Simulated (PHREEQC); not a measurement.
PHREEQC input (ion-association model, wateq4f.dat):

```
SOLUTION 1
  temp 80
  units mol/kgw
  pH 7 charge
  N(5) 0.120273
  Fe(3) 9.1e-05
  C(4) 0.012
END
```

Output (species under 1e-10 mol/kgw left out):

```
Initial solution 1.

-----------------------------Solution composition------------------------------

	Elements           Molality       Moles

	C(4)              1.200e-02   1.200e-02
	Fe(3)             9.100e-05   9.100e-05
	N(5)              1.203e-01   1.203e-01

----------------------------Description of solution----------------------------

                                       pH  =   1.017      Charge balance
                                       pe  =   4.000
                        Activity of water  =   0.996
                 Ionic strength (mol/kgw)  =   1.205e-01
                       Mass of water (kg)  =   1.000e+00
                 Total alkalinity (eq/kg)  =  -1.202e-01
                       Total CO2 (mol/kg)  =   1.200e-02
                       Temperature (°C)  =  80.00
                  Electrical balance (eq)  =   1.109e-14
 Percent error, 100*(Cat-|An|)/(Cat+|An|)  =   0.00
                               Iterations  =  13
                                  Total H  = 1.111325e+02
                                  Total O  = 5.589106e+01

----------------------------Distribution of species----------------------------

                                               Log       Log       Log    mole V
   Species          Molality    Activity  Molality  Activity     Gamma  cm³/mol

   H+              1.200e-01   9.613e-02    -0.921    -1.017    -0.096      0.00
   H2O             5.551e+01   9.957e-01     1.744    -0.002     0.000     18.54
C(4)          1.200e-02
   CO2             1.200e-02   1.234e-02    -1.921    -1.909     0.012     (0)
   HCO3-           7.755e-08   5.865e-08    -7.110    -7.232    -0.121     (0)
Fe(3)         9.100e-05
   Fe+3            6.294e-05   8.537e-06    -4.201    -5.069    -0.868     (0)
   FeOH+2          2.776e-05   8.786e-06    -4.557    -5.056    -0.500     (0)
   Fe(OH)2+        2.318e-07   1.753e-07    -6.635    -6.756    -0.121     (0)
   Fe2(OH)2+4      3.226e-08   3.049e-10    -7.491    -9.516    -2.024     (0)
N(5)          1.203e-01
   NO3-            1.203e-01   8.581e-02    -0.920    -1.066    -0.147     (0)

------------------------------Saturation indices-------------------------------

  Phase               SI** log IAP   log K(353 K,   1 atm)

  CO2(g)           -0.01     -1.91   -1.90  CO2
  Fe(OH)3(a)       -6.91     -2.02    4.89  Fe(OH)3
  Goethite          0.63     -2.02   -2.65  FeOOH
  H2(g)           -10.03    -13.39   -3.35  H2
  H2O(g)           -0.31     -0.00    0.31  H2O
  Hematite          3.49     -4.04   -7.53  Fe2O3
  Maghemite       -10.43     -4.04    6.39  Fe2O3
  O2(g)           -47.52    -50.63   -3.11  O2

**For a gas, SI = log10(fugacity). Fugacity = pressure * phi / 1 atm.
  For ideal gases, phi = 1.
```

No solid was allowed to form. Examples of supersaturated solids here: Hematite (slow to form), Goethite (slow to form). Others may be too. Species that the database lacks are ignored. Constants without temperature data keep their 25 °C values here. Rows of some solids may be left out of the saturation table. The pe isn't typed and stays at its default of 4, so the indices of metals, sulfur and redox gases mean little. Solids whose constants lack an enthalpy keep their 25 °C log K in the table.
